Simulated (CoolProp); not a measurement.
A simple Rankine cycle with R1234ze(Z): condensing at 310.15 K, boiler at 1.41 MPa, turbine inlet 390.1 K, turbine efficiency 0.9, pump efficiency 0.8, no recuperator. Each further row changes one setting.

Model: reference Helmholtz-energy equation of state, Akasaka 2019, in CoolProp.

| case | thermal efficiency (%) | net work (kJ/kg) | heat in (kJ/kg) | turbine exit temperature (K) | volume ratio over the turbine |
|---|---|---|---|---|---|
| as stated | 12.8 | 32.6 | 254 | 334.0 | 5.60 |
| turbine inlet 410.1 K | 12.9 | 35.8 | … | … | 5.42 |
| condensing temperature 302.15 K | … | 37.8 | 264 | 326.8 | 7.20 |
| boiler pressure 0.987 MPa | … | 27.7 | … | … | 3.73 |
| turbine efficiency 0.8 | 11.4 | 28.8 | 254 | 337.9 | 5.68 |

What belongs in the gaps?


- turbine inlet 410.1 K, heat in (kJ/kg): 278
- turbine inlet 410.1 K, turbine exit temperature (K): 356.0
- condensing temperature 302.15 K, thermal efficiency (%): 14.3
- boiler pressure 0.987 MPa, thermal efficiency (%): 10.5
- boiler pressure 0.987 MPa, heat in (kJ/kg): 263
- boiler pressure 0.987 MPa, turbine exit temperature (K): 348.8
